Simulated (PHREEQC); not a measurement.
Part of a PHREEQC output (ion-association model, wateq4f.dat) (species under 1e-09 mol/kgw left out):

```
Initial solution 1.

-----------------------------Solution composition------------------------------

	Elements           Molality       Moles

	Cs                8.900e-03   8.900e-03
	F                 1.310e-02   1.310e-02
	P                 1.000e-04   1.000e-04

----------------------------Description of solution----------------------------

                                       pH  =   3.478      Charge balance
                                       pe  =   4.000
                        Activity of water  =   1.000
                 Ionic strength (mol/kgw)  =   9.263e-03
                       Mass of water (kg)  =   1.000e+00
                 Total alkalinity (eq/kg)  =  -4.300e-03
                       Temperature (°C)  =  20.00
                  Electrical balance (eq)  =  -2.220e-15
 Percent error, 100*(Cat-|An|)/(Cat+|An|)  =  -0.00
                               Iterations  =   7
                                  Total H  = 1.110169e+02
                                  Total O  = 5.550662e+01

----------------------------Distribution of species----------------------------

                                               Log       Log       Log    mole V
   Species          Molality    Activity  Molality  Activity     Gamma  cm³/mol

   H+              3.630e-04   3.326e-04    -3.440    -3.478    -0.038      0.00
   H2O             5.551e+01   9.996e-01     1.744    -0.000     0.000     18.05
Cs            8.900e-03
   Cs+             8.900e-03   8.061e-03    -2.051    -2.094    -0.043     (0)
F             1.310e-02
   F-              9.043e-03   8.175e-03    -2.044    -2.088    -0.044     (0)
   HF              3.722e-03   3.730e-03    -2.429    -2.428     0.001     (0)
   HF2-            1.241e-04   1.122e-04    -3.906    -3.950    -0.044     (0)
   H2F2            4.324e-05   4.334e-05    -4.364    -4.363     0.001     (0)
P             1.000e-04
   H2PO4-          9.597e-05   8.720e-05    -4.018    -4.059    -0.042     (0)
   H3PO4           4.011e-06   4.019e-06    -5.397    -5.396     0.001     (0)
   HPO4-2          2.330e-08   1.582e-08    -7.633    -7.801    -0.168     (0)

------------------------------Saturation indices-------------------------------

  Phase               SI** log IAP   log K(293 K,   1 atm)

  H2(g)           -14.96    -18.08   -3.13  H2
  H2O(g)           -1.64     -0.00    1.64  H2O
  O2(g)           -55.00    -57.85   -2.85  O2

**For a gas, SI = log10(fugacity). Fugacity = pressure * phi / 1 atm.
  For ideal gases, phi = 1.
```

Problem. What share of the F does its main species hold, and what mean charge does dissolved F carry?

Solution. F- holds 69 % of the F; over all its species the charge per F is -0.70.

No solid was allowed to form. Complexes and solids missing from the database can't appear. H3PO4, which wateq4f.dat lacks, is added to it with the constant of phreeqc.dat. Rows of some solids may be left out of the saturation table. The pe isn't typed and stays at its default of 4, so the indices of metals, sulfur and redox gases mean little.
